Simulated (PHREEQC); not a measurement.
PHREEQC input (Pitzer model, pitzer.dat):

```
SOLUTION 1
  temp 35
  pressure 100
  units mol/kgw
  pH 7 charge
  Cl 1.915
  Ca 0.87
  Sr 0.057
  Na 0.061
END
```

Output:

```
Initial solution 1.

-----------------------------Solution composition------------------------------

	Elements           Molality       Moles

	Ca                8.700e-01   8.700e-01
	Cl                1.915e+00   1.915e+00
	Na                6.100e-02   6.100e-02
	Sr                5.700e-02   5.700e-02

----------------------------Description of solution----------------------------

                                       pH  =   6.296      Charge balance
                                       pe  =   4.000
    Specific Conductance (µS/cm,  35°C)  = 115559
                        Density (g/cm³)  =   1.08104
                               Volume (L)  =   1.02601
                        Activity of water  =   0.948
                 Ionic strength (mol/kgw)  =   2.842e+00
                       Mass of water (kg)  =   1.000e+00
                 Total alkalinity (eq/kg)  =   5.297e-16
                       Temperature (°C)  =  35.00
                           Pressure (atm)  = 100.00
                  Electrical balance (eq)  =   8.644e-12
 Percent error, 100*(Cat-|An|)/(Cat+|An|)  =   0.00
                               Iterations  =   7
                         Gamma iterations  =   4
                      Osmotic coefficient  =   1.02726
                         Density of water  =   0.99836
                                  Total H  = 1.110124e+02
                                  Total O  = 5.550622e+01

----------------------------Distribution of species----------------------------

                                                    MacInnes  MacInnes
                                MacInnes       Log       Log       Log    mole V
   Species          Molality    Activity  Molality  Activity     Gamma  cm³/mol

   OH-             3.870e-07   4.185e-08    -6.412    -7.378    -0.966      1.05
   H+              3.870e-07   5.061e-07    -6.412    -6.296     0.117      0.00
   H2O             5.551e+01   9.477e-01     1.744    -0.023     0.000     18.05
Ca            8.700e-01
   Ca+2            8.700e-01   2.892e-01    -0.060    -0.539    -0.478    -14.60
Cl            1.915e+00
   Cl-             1.915e+00   1.107e+00     0.282     0.044    -0.238     19.74
Na            6.100e-02
   Na+             6.100e-02   5.587e-02    -1.215    -1.253    -0.038      1.00
Sr            5.700e-02
   Sr+2            5.700e-02   1.804e-02    -1.244    -1.744    -0.500    -14.05

------------------------------Saturation indices-------------------------------

  Phase               SI** log IAP   log K(308 K, 100 atm)

  H2O(g)           -1.25     -0.02    1.22  H2O
  Halite           -2.82     -1.21    1.61  NaCl
  Portlandite     -10.13    -15.30   -5.17  Ca(OH)2

**For a gas, SI = log10(fugacity). Fugacity = pressure * phi / 1 atm.
  For ideal gases, phi = 1.
```

Precipitation was switched off in this run. Under pressure, the constants of complexes without a molar volume in the database are unreliable. Rows of some solids may be left out of the saturation table. The pe isn't typed and stays at its default of 4, so the indices of metals, sulfur and redox gases mean little. Solids whose constants lack an enthalpy keep their 25 °C log K in the table. Solids without a molar volume get a wrong pressure term in the table.
